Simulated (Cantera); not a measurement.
Charge: 1 mol Si3N4, a varied amount of O2, 1 mol N2, at 3.40 Pa.

Cantera equilibrium calculation (NASA polynomials, part measured and part estimated; ideal gas, pure solids and liquids). Candidate condensed phases: Si, SiO2, Si2N2O, Si3N4; 16 gas species. Mutual solubility and eutectic melting of coexisting phases are not modelled. The tables hold silica as quartz up to 1696 K and as liquid above; real silica turns to tridymite and cristobalite and melts near 1996 K. Kinetics and transport are ignored.

### Question
What condenses at these points (T in K, n(O2) in mol): (1523, 1.1); (1823, 0.22); (773, 1.1); (1823, 14); (1973, 8.6); (2123, 8.6); (2123, 14); (1523, 0.22)?

### Answer
| T (K) | n(O2) in mol | condensed phases | Si condensed (%) |
|---|---|---|---|
| 1523 | 1.1 | Si2N2O | 53.3 |
| 1823 | 0.22 | Si | 67.7 |
| 773 | 1.1 | SiO2 + Si2N2O | 100.0 |
| 1823 | 14 | SiO2 | 99.3 |
| 1973 | 8.6 | SiO2 | 73.1 |
| 2123 | 8.6 | gas only | 0.0 |
| 2123 | 14 | gas only | 0.0 |
| 1523 | 0.22 | Si + Si2N2O | 88.2 |
